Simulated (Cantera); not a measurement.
Cantera run:

```python
import numpy as np
import cantera as ct

gas_names = """
    O2 H2O
""".split()
cond_names = """
    Ba(L) BaO(s) BaO2H2(L)
""".split()


# ... load() reads the species with a 1 bar reference pressure and builds the phases ...
species = {s.name: s for s in load("nasa_gas.yaml", gas_names) + load("nasa_condensed.yaml", cond_names)}
T = 1800
g = {n: (s.thermo.h(T) - T * s.thermo.s(T)) / (ct.gas_constant * T * np.log(10)) for n, s in species.items()}
valid = cond_names  # the entries whose range holds T


def stable(la, lb):
    # potentials (over RT ln 10) of the two non-metals from log10 p(O2) and log10 p(H2O) in bar
    mu = {}
    mu["O"] = (g["O2"] + la) / 2
    mu["H"] = (g["H2O"] + lb - 1 * mu["O"]) / 2
    cost = {}
    for n in valid:
        c = species[n].composition
        cost[n] = (g[n] - sum(c.get(e, 0) * m for e, m in mu.items())) / c["Ba"]
    return min(cost, key=cost.get)


results = []
for lb in [1, 0.2, -0.7, -1.5, -2.4, -3.2, -4.1, -4.9, -5.8, -6.6, -7.5, -8.3, -9.2, -10]:
    row = [stable(la, lb) for la in [-23, -21.8, -20.6, -19.4, -18.2, -17, -15.8, -14.6, -13.4, -12.2, -11, -9.8, -8.6, -7.4, -6.2, -5, -3.8, -2.6, -1.4, -0.2, 1]]
    results.append(row)
    print(f"{lb:6.1f}  " + " ".join(f"{valid.index(n):x}" for n in row))
print("key: " + ", ".join(f"{i:x} {n}" for i, n in enumerate(valid)))
```

Output:

```
   1.0  0 2 2 2 2 2 2 2 2 2 2 2 2 2 2 2 2 2 2 2 2
   0.2  0 1 1 1 1 1 1 1 1 1 1 1 1 1 1 1 1 1 1 1 1
  -0.7  0 1 1 1 1 1 1 1 1 1 1 1 1 1 1 1 1 1 1 1 1
  -1.5  0 1 1 1 1 1 1 1 1 1 1 1 1 1 1 1 1 1 1 1 1
  -2.4  0 1 1 1 1 1 1 1 1 1 1 1 1 1 1 1 1 1 1 1 1
  -3.2  0 1 1 1 1 1 1 1 1 1 1 1 1 1 1 1 1 1 1 1 1
  -4.1  0 1 1 1 1 1 1 1 1 1 1 1 1 1 1 1 1 1 1 1 1
  -4.9  0 1 1 1 1 1 1 1 1 1 1 1 1 1 1 1 1 1 1 1 1
  -5.8  0 1 1 1 1 1 1 1 1 1 1 1 1 1 1 1 1 1 1 1 1
  -6.6  0 1 1 1 1 1 1 1 1 1 1 1 1 1 1 1 1 1 1 1 1
  -7.5  0 1 1 1 1 1 1 1 1 1 1 1 1 1 1 1 1 1 1 1 1
  -8.3  0 1 1 1 1 1 1 1 1 1 1 1 1 1 1 1 1 1 1 1 1
  -9.2  0 1 1 1 1 1 1 1 1 1 1 1 1 1 1 1 1 1 1 1 1
 -10.0  0 1 1 1 1 1 1 1 1 1 1 1 1 1 1 1 1 1 1 1 1
key: 0 Ba(L), 1 BaO(s), 2 BaO2H2(L)
```

Source: NASA polynomial tables (part measured, part estimated), evaluated in Cantera. Not in the tables: the peroxide. Part of the grid cannot be reached: there another gas would pass 10 bar, or a non-metal would condense.
